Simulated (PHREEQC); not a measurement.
PHREEQC input (ion-association model, phreeqc.dat):

```
SOLUTION 1
  temp 50
  units mmol/kgw
  pH 7 charge
  S(6) 11
  Cl 0.44
  Na 0.44
END
```

Output:

```
Initial solution 1.

-----------------------------Solution composition------------------------------

	Elements           Molality       Moles

	Cl                4.400e-04   4.400e-04
	Na                4.400e-04   4.400e-04
	S(6)              1.100e-02   1.100e-02

----------------------------Description of solution----------------------------

                                       pH  =   1.869      Charge balance
                                       pe  =   4.000
    Specific Conductance (µS/cm,  50°C)  = 9373
                        Density (g/cm³)  =   0.98877
                               Volume (L)  =   1.01247
                        Activity of water  =   1.000
                 Ionic strength (mol/kgw)  =   2.001e-02
                       Mass of water (kg)  =   1.000e+00
                 Total alkalinity (eq/kg)  =  -2.200e-02
                       Temperature (°C)  =  50.00
                  Electrical balance (eq)  =   2.602e-16
 Percent error, 100*(Cat-|An|)/(Cat+|An|)  =   0.00
                               Iterations  =  10
                                  Total H  = 1.110344e+02
                                  Total O  = 5.555022e+01

----------------------------Distribution of species----------------------------

                                               Log       Log       Log    mole V
   Species          Molality    Activity  Molality  Activity     Gamma  cm³/mol

   H+              1.529e-02   1.353e-02    -1.816    -1.869    -0.053      0.00
   OH-             4.696e-12   4.044e-12   -11.328   -11.393    -0.065     -3.65
   H2O             5.551e+01   9.995e-01     1.744    -0.000     0.000     18.23
Cl            4.400e-04
   Cl-             4.400e-04   3.795e-04    -3.357    -3.421    -0.064     18.36
H(0)          2.051e-15
   H2              1.025e-15   1.030e-15   -14.989   -14.987     0.002     28.59
Na            4.400e-04
   Na+             4.339e-04   3.763e-04    -3.363    -3.424    -0.062     -0.37
   NaSO4-          6.104e-06   5.313e-06    -5.214    -5.275    -0.060     13.35
   NaOH            1.515e-25   1.522e-25   -24.820   -24.818     0.002     (0)
O(0)          0.000e+00
   O2              0.000e+00   0.000e+00   -54.964   -54.962     0.002     31.92
S(6)          1.100e-02
   HSO4-           6.710e-03   5.803e-03    -2.173    -2.236    -0.063     41.39
   SO4-2           4.284e-03   2.433e-03    -2.368    -2.614    -0.246     16.58
   NaSO4-          6.104e-06   5.313e-06    -5.214    -5.275    -0.060     13.35

------------------------------Saturation indices-------------------------------

  Phase               SI** log IAP   log K(323 K,   1 atm)

  H2(g)           -11.85    -14.99   -3.14  H2
  H2O(g)           -0.92     -0.00    0.92  H2O
  Halite           -8.43     -6.85    1.59  NaCl
  O2(g)           -51.93    -54.96   -3.03  O2

**For a gas, SI = log10(fugacity). Fugacity = pressure * phi / 1 atm.
  For ideal gases, phi = 1.
```

Precipitation was switched off in this run. Complexes and solids missing from the database can't appear. At this temperature some constants are extrapolated from 25 °C, and those without enthalpy data are left unchanged. Rows of some solids may be left out of the saturation table. The pe isn't typed and stays at its default of 4, so the indices of metals, sulfur and redox gases mean little. Solids whose constants lack an enthalpy keep their 25 °C log K in the table.
